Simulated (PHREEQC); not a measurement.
Synthetic water in mmol/kgw, 20 °C, pH 6.83, pe 11.4:

```json
[
 {"constituent": "Na", "mmol/kgw": "227"},
 {"constituent": "K", "mmol/kgw": "0.00099"},
 {"constituent": "Ca", "mmol/kgw": "21"},
 {"constituent": "Mg", "mmol/kgw": "4.27"},
 {"constituent": "Cl", "mmol/kgw": "233"},
 {"constituent": "S(6)", "mmol/kgw": "24.9"},
 {"constituent": "Alkalinity (meq/kgw)", "mmol/kgw": "4.93e-06"},
 {"constituent": "Li", "mmol/kgw": "0.269"},
 {"constituent": "Sr", "mmol/kgw": "0.0332"},
 {"constituent": "O(0) (counted as O atoms)", "mmol/kgw": "0.52"},
 {"constituent": "Ba", "mmol/kgw": "0.02"},
 {"constituent": "Br", "mmol/kgw": "0.0378"}
]
```

Valence states are taken as typed.

All values are PHREEQC results (ion-association model, wateq4f.dat), not measurements.

This is a speciation only: nothing precipitates in the calculation.

### Question
What ionic strength, charge-balance error, activity of water does the model give?

### Answer
ionic strength 0.304 mol/kgw; charge-balance error -0.9 %; activity of water 0.991.

### Question
In which forms is Sr present?

### Answer
Sr+2 83 %, SrSO4 17 % of the Sr.

Saturation is exceeded, for instance for Barite; the values hold only as long as no solid forms. Complexes and solids missing from the database can't appear.
